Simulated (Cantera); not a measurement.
An adiabatic, constant-volume homogeneous reactor starts with C₂H₄ : O₂ : N₂ = 1 : 7.7 : 36.4 (molar parts), at 1523 K and 1.80 bar.

Computed with Cantera and GRI-Mech 3.0 (53 species, 325 reactions). GRI-Mech 3.0 was tuned for natural gas; its chemistry of ethylene as a main component is partial and can be far from experiment.

x: mole fraction; the columns are a selection and need not sum to one.

```
t (s)     T (K)  P (bar)  x C₂H₄    x O₂     x CH₃  x CH₂CO    x H₂O₂
--------  -----  -------  ------  ------  --------  -------  --------
3.00e-6    1523     1.80  0.0222   0.171   1.03e-8      ___    <1e-12
8.23e-6    1523     1.80  0.0222   0.171   3.80e-7      ___  1.72e-11
2.26e-5    1565     1.86  0.0172   0.164  0.000559      ___   2.98e-5
6.20e-5    2234     2.68  <1e-12   0.101    <1e-12   <1e-12   1.74e-7
0.000170   2412     2.87  <1e-12   0.102    <1e-12   <1e-12   1.21e-7
0.000468   2448     2.90  <1e-12   0.103    <1e-12   <1e-12   1.41e-7
0.00128    2446     2.90  <1e-12   0.102    <1e-12   <1e-12   1.41e-7
0.00352    2442     2.90  <1e-12   0.101    <1e-12   <1e-12   1.38e-7
0.00967    2432     2.88  <1e-12  0.0992    <1e-12   <1e-12   1.34e-7
0.0265     2421     2.87  <1e-12  0.0970    <1e-12   <1e-12   1.30e-7
0.0729     2418     2.87  <1e-12  0.0962    <1e-12   <1e-12   1.28e-7
0.200      2418     2.87  <1e-12  0.0962    <1e-12   <1e-12   1.28e-7
```

**Question.** What belongs in the gaps?

**Answer.** 
- 3.00e-6, x CH₂CO: 1.24e-8
- 8.23e-6, x CH₂CO: 4.47e-7
- 2.26e-5, x CH₂CO: 0.00176
